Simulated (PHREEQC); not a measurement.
PHREEQC input (Pitzer model, pitzer.dat):

```
SOLUTION 1
  temp 91
  pressure 500
  units mmol/kgw
  pH 7 charge
  Br 13.8
  Mg 6.9
END
```

Output:

```
Initial solution 1.

-----------------------------Solution composition------------------------------

	Elements           Molality       Moles

	Br                1.380e-02   1.380e-02
	Mg                6.900e-03   6.900e-03

----------------------------Description of solution----------------------------

                                       pH  =   5.945      Charge balance
                                       pe  =   4.000
    Specific Conductance (µS/cm,  91°C)  = 4189
                        Density (g/cm³)  =   0.98746
                               Volume (L)  =   1.01399
                        Activity of water  =   1.000
                 Ionic strength (mol/kgw)  =   2.070e-02
                       Mass of water (kg)  =   1.000e+00
                 Total alkalinity (eq/kg)  =   2.794e-18
                       Temperature (°C)  =  91.00
                           Pressure (atm)  = 500.00
                  Electrical balance (eq)  =   7.019e-14
 Percent error, 100*(Cat-|An|)/(Cat+|An|)  =   0.00
                               Iterations  =   8
                         Gamma iterations  =   2
                      Osmotic coefficient  =   0.91077
                         Density of water  =   0.98640
                                  Total H  = 1.110124e+02
                                  Total O  = 5.550622e+01

----------------------------Distribution of species----------------------------

                                                    MacInnes  MacInnes
                                MacInnes       Log       Log       Log    mole V
   Species          Molality    Activity  Molality  Activity     Gamma  cm³/mol

   H+              1.324e-06   1.136e-06    -5.878    -5.945    -0.067      0.00
   OH-             6.618e-07   5.488e-07    -6.179    -6.261    -0.081     -6.86
   H2O             5.551e+01   9.997e-01     1.744    -0.000     0.000     18.26
Br            1.380e-02
   Br-             1.380e-02   1.180e-02    -1.860    -1.928    -0.068     24.88
Mg            6.900e-03
   Mg+2            6.899e-03   3.810e-03    -2.161    -2.419    -0.258    -20.66
   MgOH+           6.618e-07   5.592e-07    -6.179    -6.252    -0.073     (0)

------------------------------Saturation indices-------------------------------

  Phase               SI** log IAP   log K(364 K, 500 atm)

  Brucite          -5.13    -14.94   -9.81  Mg(OH)2
  H2O(g)           -0.02     -0.00    0.02  H2O

**For a gas, SI = log10(fugacity). Fugacity = pressure * phi / 1 atm.
  For ideal gases, phi = 1.
```

Precipitation was switched off in this run. Under pressure, the constants of complexes without a molar volume in the database are unreliable. At this temperature some constants are extrapolated from 25 °C, and those without enthalpy data are left unchanged. Rows of some solids may be left out of the saturation table. The pe isn't typed and stays at its default of 4, so the indices of metals, sulfur and redox gases mean little. Solids whose constants lack an enthalpy keep their 25 °C log K in the table. Solids without a molar volume get a wrong pressure term in the table.
